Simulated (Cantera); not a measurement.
A Cantera script and what it prints.

```python
import numpy as np
import cantera as ct

gas_names = """
    O2 Br2
""".split()
cond_names = """
    Ca(L) CaBr2(L) CaO(s)
""".split()


# ... load() reads the species with a 1 bar reference pressure and builds the phases ...
species = {s.name: s for s in load("nasa_gas.yaml", gas_names) + load("nasa_condensed.yaml", cond_names)}
T = 1875
g = {n: (s.thermo.h(T) - T * s.thermo.s(T)) / (ct.gas_constant * T * np.log(10)) for n, s in species.items()}
valid = cond_names  # the entries whose range holds T


def stable(la, lb):
    # potentials (over RT ln 10) of the two non-metals from log10 p(O2) and log10 p(Br2) in bar
    mu = {}
    mu["O"] = (g["O2"] + la) / 2
    mu["Br"] = (g["Br2"] + lb) / 2
    cost = {}
    for n in valid:
        c = species[n].composition
        cost[n] = (g[n] - sum(c.get(e, 0) * m for e, m in mu.items())) / c["Ca"]
    return min(cost, key=cost.get)


results = []
for lb in [0, -0.9, -1.8, -2.7, -3.6, -4.5, -5.4, -6.3, -7.2, -8.1, -9]:
    row = [stable(la, lb) for la in [-24, -22.2, -20.4, -18.6, -16.9, -15.1, -13.3, -11.5, -9.7, -7.9, -6.1, -4.4, -2.6, -0.8, 1]]
    results.append(row)
    print(f"{lb:6.1f}  " + " ".join(f"{valid.index(n):x}" for n in row))
print("key: " + ", ".join(f"{i:x} {n}" for i, n in enumerate(valid)))
```

It prints:

```
   0.0  1 1 1 1 1 1 1 1 1 1 1 1 1 1 1
  -0.9  1 1 1 1 1 1 1 1 1 1 1 1 1 1 2
  -1.8  1 1 1 1 1 1 1 1 1 1 1 1 1 2 2
  -2.7  1 1 1 1 1 1 1 1 1 1 1 1 2 2 2
  -3.6  1 1 1 1 1 1 1 1 1 1 1 2 2 2 2
  -4.5  1 1 1 1 1 1 1 1 1 1 2 2 2 2 2
  -5.4  1 1 1 1 1 1 1 1 1 2 2 2 2 2 2
  -6.3  1 1 1 1 1 1 1 1 2 2 2 2 2 2 2
  -7.2  1 1 1 1 1 1 1 2 2 2 2 2 2 2 2
  -8.1  1 1 1 1 1 1 2 2 2 2 2 2 2 2 2
  -9.0  1 1 1 1 1 2 2 2 2 2 2 2 2 2 2
key: 0 Ca(L), 1 CaBr2(L), 2 CaO(s)
```

Source: NASA polynomial tables (part measured, part estimated), evaluated in Cantera. Not in the tables: oxide halides.
